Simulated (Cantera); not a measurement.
An isothermal, constant-pressure homogeneous reactor starts with CH₄ : H₂ : O₂ = 0.0042 : 1 : 0.013 (molar parts), at 2448 K and 0.170 bar.

Cantera simulation using GRI-Mech 3.0 (53 species, 325 reactions); the numbers are that mechanism's predictions, not measurements.

One state of this run: x CH₄ = 1.77e-11; x H₂ = 0.928; x O₂ = 6.33e-8; x CH₂CO = <1e-12; x O = 6.84e-6; x H₂O₂ = 1.36e-11; x CO₂ = 1.50e-5. x: mole fraction; the columns are a selection and need not sum to one.

Q: Which value of t (s) does it belong to?
(A) 0.000200
(B) 0.00121
(C) 0.000492
(D) 4.00

A: D, 4.00
